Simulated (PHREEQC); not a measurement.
Part of a PHREEQC output (ion-association model, phreeqc.dat) (species under 1e-09 mol/kgw left out):

```
Initial solution 1.

-----------------------------Solution composition------------------------------

	Elements           Molality       Moles

	C(4)              4.300e-03   4.300e-03
	F                 2.220e-02   2.220e-02
	K                 4.300e-03   4.300e-03
	N(-3)             7.400e-03   7.400e-03
	Na                7.500e-02   7.500e-02
	Si                3.700e-03   3.700e-03

----------------------------Description of solution----------------------------

                                       pH  =  12.697      Charge balance
                                       pe  =   4.000
    Specific Conductance (µS/cm,  20°C)  = 10669
                        Density (g/cm³)  =   1.00201
                               Volume (L)  =   1.00178
                        Activity of water  =   0.997
                 Ionic strength (mol/kgw)  =   8.159e-02
                       Mass of water (kg)  =   1.000e+00
                 Total alkalinity (eq/kg)  =   6.450e-02
                       Total CO2 (mol/kg)  =   4.300e-03
                       Temperature (°C)  =  20.00
                  Electrical balance (eq)  =  -1.728e-13
 Percent error, 100*(Cat-|An|)/(Cat+|An|)  =  -0.00
                               Iterations  =   9
                                  Total H  = 1.110882e+02
                                  Total O  = 5.557757e+01

----------------------------Distribution of species----------------------------

                                               Log       Log       Log    mole V
   Species          Molality    Activity  Molality  Activity     Gamma  cm³/mol

   OH-             4.365e-02   3.398e-02    -1.360    -1.469    -0.109     -4.01
   H2O             5.551e+01   9.973e-01     1.744    -0.001     0.000     18.05
C(4)          4.300e-03
   CO3-2           2.986e-03   1.234e-03    -2.525    -2.909    -0.384     -4.76
   NaCO3-          1.307e-03   1.038e-03    -2.884    -2.984    -0.100     -0.94
   HCO3-           7.342e-06   5.887e-06    -5.134    -5.230    -0.096     24.70
   NaHCO3          1.952e-07   1.989e-07    -6.710    -6.701     0.008      1.80
F             2.220e-02
   F-              2.164e-02   1.685e-02    -1.665    -1.773    -0.109     -1.16
   NaF             5.555e-04   5.660e-04    -3.255    -3.247     0.008      7.06
K             4.300e-03
   K+              4.300e-03   3.356e-03    -2.367    -2.474    -0.108      9.04
N(-3)         7.400e-03
   NH3             7.395e-03   7.535e-03    -2.131    -2.123     0.008     24.19
   NH4+            4.984e-06   3.806e-06    -5.302    -5.420    -0.117     17.98
Na            7.500e-02
   Na+             7.314e-02   5.838e-02    -1.136    -1.234    -0.098     -1.41
   NaCO3-          1.307e-03   1.038e-03    -2.884    -2.984    -0.100     -0.94
   NaF             5.555e-04   5.660e-04    -3.255    -3.247     0.008      7.06
   NaHCO3          1.952e-07   1.989e-07    -6.710    -6.701     0.008      1.80
Si            3.700e-03
   H3SiO4-         2.532e-03   1.988e-03    -2.596    -2.702    -0.105     28.06
   H2SiO4-2        1.165e-03   4.812e-04    -2.934    -3.318    -0.384     (0)
   H4SiO4          3.182e-06   3.242e-06    -5.497    -5.489     0.008     52.53

------------------------------Saturation indices-------------------------------

  Phase               SI** log IAP   log K(293 K,   1 atm)

  Chalcedony       -1.88     -5.49   -3.61  SiO2
  CO2(g)          -10.14    -11.54   -1.41  CO2
  H2(g)           -33.43    -36.52   -3.09  H2
  H2O(g)           -1.63     -0.00    1.63  H2O
  NH3(g)           -4.03     -2.12    1.90  NH3
  O2(g)           -18.13    -20.98   -2.85  O2
  Quartz           -1.43     -5.49   -4.06  SiO2
  SiO2(a)          -2.73     -5.49   -2.75  SiO2

**For a gas, SI = log10(fugacity). Fugacity = pressure * phi / 1 atm.
  For ideal gases, phi = 1.
```

Q: What share of the F does its main species hold, and what mean charge does dissolved F carry?

A: F- holds 97 % of the F; over all its species the charge per F is -0.97.

No solid was allowed to form. Complexes and solids missing from the database can't appear. SiF6-2 is the database's only silicon fluoride. Rows of some solids may be left out of the saturation table. The pe isn't typed and stays at its default of 4, so the indices of metals, sulfur and redox gases mean little. The printed conductance leaves out ions that have no diffusion coefficient in the database.
